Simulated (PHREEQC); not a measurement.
PHREEQC input (ion-association model, wateq4f.dat):

```
SOLUTION 1
  temp 25
  units mol/kgw
  pH 7 charge
  B 0.126
  F 0.504
  Cu(2) 0.063
  Cl 0.019
END
```

Output (species under 1e-10 mol/kgw left out):

```
Initial solution 1.

-----------------------------Solution composition------------------------------

	Elements           Molality       Moles

	B                 1.260e-01   1.260e-01
	Cl                1.900e-02   1.900e-02
	Cu(2)             6.300e-02   6.300e-02
	F                 5.040e-01   5.040e-01

----------------------------Description of solution----------------------------

                                       pH  =   1.840      Charge balance
                                       pe  =   4.000
                        Activity of water  =   0.996
                 Ionic strength (mol/kgw)  =   2.047e-01
                       Mass of water (kg)  =   1.000e+00
                 Total alkalinity (eq/kg)  =  -3.970e-01
                       Temperature (°C)  =  25.00
                  Electrical balance (eq)  =  -1.122e-09
 Percent error, 100*(Cat-|An|)/(Cat+|An|)  =  -0.00
                               Iterations  =  11
                                  Total H  = 1.110524e+02
                                  Total O  = 5.551670e+01

----------------------------Distribution of species----------------------------

                                               Log       Log       Log    mole V
   Species          Molality    Activity  Molality  Activity     Gamma  cm³/mol

   H+              1.815e-02   1.446e-02    -1.741    -1.840    -0.099      0.00
   H2O             5.551e+01   9.960e-01     1.744    -0.002     0.000     18.07
B             1.260e-01
   BF4-            1.197e-01   8.128e-02    -0.922    -1.090    -0.168     (0)
   BF3OH-          3.920e-03   2.661e-03    -2.407    -2.575    -0.168     (0)
   H3BO3           1.870e-03   1.960e-03    -2.728    -2.708     0.020     (0)
   BF2(OH)2-       4.769e-04   3.237e-04    -3.322    -3.490    -0.168     (0)
   BF(OH)3-        5.937e-07   4.030e-07    -6.226    -6.395    -0.168     (0)
   H2BO3-          1.149e-10   7.801e-11    -9.940   -10.108    -0.168     (0)
Cl            1.900e-02
   Cl-             1.803e-02   1.280e-02    -1.744    -1.893    -0.149     (0)
   CuCl+           9.656e-04   6.919e-04    -3.015    -3.160    -0.145     (0)
   CuCl2           4.537e-06   4.756e-06    -5.343    -5.323     0.020     (0)
   CuCl3-          3.014e-10   2.160e-10    -9.521    -9.666    -0.145     (0)
Cu(2)         6.300e-02
   Cu+2            6.178e-02   2.009e-02    -1.209    -1.697    -0.488     (0)
   CuCl+           9.656e-04   6.919e-04    -3.015    -3.160    -0.145     (0)
   CuF+            2.532e-04   1.888e-04    -3.597    -3.724    -0.128     (0)
   CuCl2           4.537e-06   4.756e-06    -5.343    -5.323     0.020     (0)
   CuOH+           1.931e-08   1.384e-08    -7.714    -7.859    -0.145     (0)
   CuCl3-          3.014e-10   2.160e-10    -9.521    -9.666    -0.145     (0)
   Cu2(OH)2+2      2.712e-10   8.378e-11    -9.567   -10.077    -0.510     (0)
F             5.040e-01
   BF4-            1.197e-01   8.128e-02    -0.922    -1.090    -0.168     (0)
   HF              1.068e-02   1.120e-02    -1.971    -1.951     0.020     (0)
   BF3OH-          3.920e-03   2.661e-03    -2.407    -2.575    -0.168     (0)
   F-              7.325e-04   5.165e-04    -3.135    -3.287    -0.152     (0)
   BF2(OH)2-       4.769e-04   3.237e-04    -3.322    -3.490    -0.168     (0)
   H2F2            3.118e-04   3.268e-04    -3.506    -3.486     0.020     (0)
   CuF+            2.532e-04   1.888e-04    -3.597    -3.724    -0.128     (0)
   HF2-            3.148e-05   2.219e-05    -4.502    -4.654    -0.152     (0)
   BF(OH)3-        5.937e-07   4.030e-07    -6.226    -6.395    -0.168     (0)

------------------------------Saturation indices-------------------------------

  Phase               SI** log IAP   log K(298 K,   1 atm)

  Atacamite        -7.11      0.23    7.34  Cu2(OH)3Cl
  Cu(OH)2          -6.66      1.98    8.64  Cu(OH)2
  CuF2             -7.65     -8.27   -0.62  CuF2
  CuF2:2H2O        -3.72     -8.27   -4.55  CuF2:2H2O
  H2(g)           -11.68    -14.83   -3.15  H2
  H2O(g)           -1.51     -0.00    1.51  H2O
  Melanothallite   -9.21     -5.48    3.73  CuCl2
  O2(g)           -59.83    -62.72   -2.89  O2
  Tenorite         -5.64      1.98    7.62  CuO

**For a gas, SI = log10(fugacity). Fugacity = pressure * phi / 1 atm.
  For ideal gases, phi = 1.
```

No solid was allowed to form. Real BF4- forms and hydrolyses slowly; the run takes it at equilibrium. Rows of some solids may be left out of the saturation table. The pe isn't typed and stays at its default of 4, so the indices of metals, sulfur and redox gases mean little.
